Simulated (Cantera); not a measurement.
Input: 1 mol Al, 5.9 mol CO₂, a varied amount of H₂, 3.5 mol H₂O, equilibrated at 13300 Pa.

Points: T (K) = 600, 700, 800, 900, 1000, 1100, 1200, 1300, 1400, 1500, 1600, 1700, 1800, 1900; n(H2) (mol) = 1.5, 2.2, 2.9, 3.6, 4.3, 5.1, 5.8, 6.5, 7.2.

Cantera's Mixture.equilibrate('TP', solver="vcs", rtol=1e-11, max_steps=5000) on the NASA tables stopped like this:

```
ERROR: FAILURE its = 5001!

*******************************************************************************
CanteraError thrown by MultiPhase::equilibrate:
VCS solver failed. Return code: -1
*******************************************************************************
```

Task: What got this run through?

Result: One answer among several that fit: The failure is numerical, not chemical. The same input converged with solver="gibbs", rtol=1e-10, max_steps=50000, and the result passed a check of the equilibrium conditions:
```
    600        1.5  AL2O3(a) + C(gr)
    600        2.2  AL2O3(a) + C(gr)
    600        2.9  AL2O3(a) + C(gr)
    600        3.6  AL2O3(a) + C(gr)
    600        4.3  AL2O3(a) + C(gr)
    600        5.1  AL2O3(a) + C(gr)
    600        5.8  AL2O3(a) + C(gr)
    600        6.5  AL2O3(a) + C(gr)
    600        7.2  AL2O3(a) + C(gr)
    700        1.5  AL2O3(a)
    700        2.2  AL2O3(a) + C(gr)
    700        2.9  AL2O3(a) + C(gr)
    700        3.6  AL2O3(a) + C(gr)
    700        4.3  AL2O3(a) + C(gr)
    700        5.1  AL2O3(a) + C(gr)
    700        5.8  AL2O3(a) + C(gr)
    700        6.5  AL2O3(a) + C(gr)
    700        7.2  AL2O3(a) + C(gr)
    800        1.5  AL2O3(a)
    800        2.2  AL2O3(a)
    800        2.9  AL2O3(a)
    800        3.6  AL2O3(a)
    800        4.3  AL2O3(a)
    800        5.1  AL2O3(a)
    800        5.8  AL2O3(a)
    800        6.5  AL2O3(a)
    800        7.2  AL2O3(a)
    900        1.5  AL2O3(a)
    900        2.2  AL2O3(a)
    900        2.9  AL2O3(a)
    900        3.6  AL2O3(a)
    900        4.3  AL2O3(a)
    900        5.1  AL2O3(a)
    900        5.8  AL2O3(a)
    900        6.5  AL2O3(a)
    900        7.2  AL2O3(a)
   1000        1.5  AL2O3(a)
   1000        2.2  AL2O3(a)
   1000        2.9  AL2O3(a)
   1000        3.6  AL2O3(a)
   1000        4.3  AL2O3(a)
   1000        5.1  AL2O3(a)
   1000        5.8  AL2O3(a)
   1000        6.5  AL2O3(a)
   1000        7.2  AL2O3(a)
   1100        1.5  AL2O3(a)
   1100        2.2  AL2O3(a)
   1100        2.9  AL2O3(a)
   1100        3.6  AL2O3(a)
   1100        4.3  AL2O3(a)
   1100        5.1  AL2O3(a)
   1100        5.8  AL2O3(a)
   1100        6.5  AL2O3(a)
   1100        7.2  AL2O3(a)
   1200        1.5  AL2O3(a)
   1200        2.2  AL2O3(a)
   1200        2.9  AL2O3(a)
   1200        3.6  AL2O3(a)
   1200        4.3  AL2O3(a)
   1200        5.1  AL2O3(a)
   1200        5.8  AL2O3(a)
   1200        6.5  AL2O3(a)
   1200        7.2  AL2O3(a)
   1300        1.5  AL2O3(a)
   1300        2.2  AL2O3(a)
   1300        2.9  AL2O3(a)
   1300        3.6  AL2O3(a)
   1300        4.3  AL2O3(a)
   1300        5.1  AL2O3(a)
   1300        5.8  AL2O3(a)
   1300        6.5  AL2O3(a)
   1300        7.2  AL2O3(a)
   1400        1.5  AL2O3(a)
   1400        2.2  AL2O3(a)
   1400        2.9  AL2O3(a)
   1400        3.6  AL2O3(a)
   1400        4.3  AL2O3(a)
   1400        5.1  AL2O3(a)
   1400        5.8  AL2O3(a)
   1400        6.5  AL2O3(a)
   1400        7.2  AL2O3(a)
   1500        1.5  AL2O3(a)
   1500        2.2  AL2O3(a)
   1500        2.9  AL2O3(a)
   1500        3.6  AL2O3(a)
   1500        4.3  AL2O3(a)
   1500        5.1  AL2O3(a)
   1500        5.8  AL2O3(a)
   1500        6.5  AL2O3(a)
   1500        7.2  AL2O3(a)
   1600        1.5  AL2O3(a)
   1600        2.2  AL2O3(a)
   1600        2.9  AL2O3(a)
   1600        3.6  AL2O3(a)
   1600        4.3  AL2O3(a)
   1600        5.1  AL2O3(a)
   1600        5.8  AL2O3(a)
   1600        6.5  AL2O3(a)
   1600        7.2  AL2O3(a)
   1700        1.5  AL2O3(a)
   1700        2.2  AL2O3(a)
   1700        2.9  AL2O3(a)
   1700        3.6  AL2O3(a)
   1700        4.3  AL2O3(a)
   1700        5.1  AL2O3(a)
   1700        5.8  AL2O3(a)
   1700        6.5  AL2O3(a)
   1700        7.2  AL2O3(a)
   1800        1.5  AL2O3(a)
   1800        2.2  AL2O3(a)
   1800        2.9  AL2O3(a)
   1800        3.6  AL2O3(a)
   1800        4.3  AL2O3(a)
   1800        5.1  AL2O3(a)
   1800        5.8  AL2O3(a)
   1800        6.5  AL2O3(a)
   1800        7.2  AL2O3(a)
   1900        1.5  AL2O3(a)
   1900        2.2  AL2O3(a)
   1900        2.9  AL2O3(a)
   1900        3.6  AL2O3(a)
   1900        4.3  AL2O3(a)
   1900        5.1  AL2O3(a)
   1900        5.8  AL2O3(a)
   1900        6.5  AL2O3(a)
   1900        7.2  AL2O3(a)
```

The gas is ideal and each condensed phase is pure. Gases not in the tables: Al(OH)3.
